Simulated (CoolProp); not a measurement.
Acetone at 293.15 K and 0.00885 MPa is throttled through a valve to 0.0028 MPa with no heat exchange. Each further row changes one setting.

Model: reference Helmholtz-energy equation of state, Lemmon 2006, in CoolProp. It is a short technical equation, of lower accuracy than the large ones.

| case | temperature change (K) | final density (kg/m³) |
|---|---|---|
| as stated | -1.0 | 0.0671 |
| outlet pressure 0.00084 MPa | -1.3 | 0.0201 |
| outlet pressure 0.00364 MPa | -0.8 | 0.0873 |
